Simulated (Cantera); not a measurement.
A closed system holds: 1 mol Si3N4, 0.043 mol CO2, a varied amount of H2, equilibrated at 0.0133 bar.

Method: chemical equilibrium by Gibbs-energy minimisation in Cantera with the NASA 1993 tables (ideal gas, pure condensed phases). Candidate condensed phases: C, C6H6, C7H8, C8H18, H2O, Si, SiC, SiO2, Si2N2O, Si3N4; 151 gas species. Mutual solubility and eutectic melting of coexisting phases are not modelled. Equilibrium is a limit: real reactors are often held back by kinetics, nucleation or transport.

Q: What condenses at these points (T in K, n(H2) in mol): (1723, 45); (1773, 19); (1773, 12); (1673, 12); (1423, 5.3)?

A: 
```json
[
 {"T (K)": "1723", "n(H2) in mol": "45", "condensed phases": "Si + SiC", "Si condensed (%)": "97.1"},
 {"T (K)": "1773", "n(H2) in mol": "19", "condensed phases": "Si + SiC", "Si condensed (%)": "97.2"},
 {"T (K)": "1773", "n(H2) in mol": "12", "condensed phases": "Si + SiC", "Si condensed (%)": "97.3"},
 {"T (K)": "1673", "n(H2) in mol": "12", "condensed phases": "Si + SiC + Si2N2O + Si3N4", "Si condensed (%)": "98.8"},
 {"T (K)": "1423", "n(H2) in mol": "5.3", "condensed phases": "SiC + Si2N2O + Si3N4", "Si condensed (%)": "100.0"}
]
```
